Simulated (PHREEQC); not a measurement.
PHREEQC input (ion-association model, phreeqc.dat):

```
SOLUTION 1
  temp 35
  units mmol/kgw
  pH 7 charge
  P 13
  N(-3) 0.41
END
```

Output (species under 1e-10 mol/kgw left out):

```
Initial solution 1.

-----------------------------Solution composition------------------------------

	Elements           Molality       Moles

	N(-3)             4.100e-04   4.100e-04
	P                 1.300e-02   1.300e-02

----------------------------Description of solution----------------------------

                                       pH  =   2.226      Charge balance
                                       pe  =   4.000
    Specific Conductance (µS/cm,  35°C)  = 2908
                        Density (g/cm³)  =   0.99478
                               Volume (L)  =   1.00654
                        Activity of water  =   1.000
                 Ionic strength (mol/kgw)  =   6.844e-03
                       Mass of water (kg)  =   1.000e+00
                 Total alkalinity (eq/kg)  =  -1.259e-02
                       Temperature (°C)  =  35.00
                  Electrical balance (eq)  =  -9.037e-12
 Percent error, 100*(Cat-|An|)/(Cat+|An|)  =  -0.00
                               Iterations  =   8
                                  Total H  = 1.110527e+02
                                  Total O  = 5.555822e+01

----------------------------Distribution of species----------------------------

                                               Log       Log       Log    mole V
   Species          Molality    Activity  Molality  Activity     Gamma  cm³/mol

   H+              6.434e-03   5.943e-03    -2.192    -2.226    -0.034      0.00
   H2O             5.551e+01   9.997e-01     1.744    -0.000     0.000     18.12
N(-3)         4.100e-04
   NH4+            4.100e-04   3.737e-04    -3.387    -3.427    -0.040     18.23
P             1.300e-02
   H2PO4-          6.844e-03   6.279e-03    -2.165    -2.202    -0.037     33.02
   H3PO4           6.156e-03   6.166e-03    -2.211    -2.210     0.001     47.88
   HPO4-2          9.808e-08   6.925e-08    -7.008    -7.160    -0.151      6.52

------------------------------Saturation indices-------------------------------

  Phase               SI** log IAP   log K(308 K,   1 atm)

  H2(g)           -12.52    -15.64   -3.12  H2
  H2O(g)           -1.26     -0.00    1.26  H2O
  NH3(g)          -11.75    -10.15    1.60  NH3
  O2(g)           -55.01    -57.97   -2.96  O2

**For a gas, SI = log10(fugacity). Fugacity = pressure * phi / 1 atm.
  For ideal gases, phi = 1.
```

No solid was allowed to form. Complexes and solids missing from the database can't appear. Rows of some solids may be left out of the saturation table. The pe isn't typed and stays at its default of 4, so the indices of metals, sulfur and redox gases mean little. Solids whose constants lack an enthalpy keep their 25 °C log K in the table.
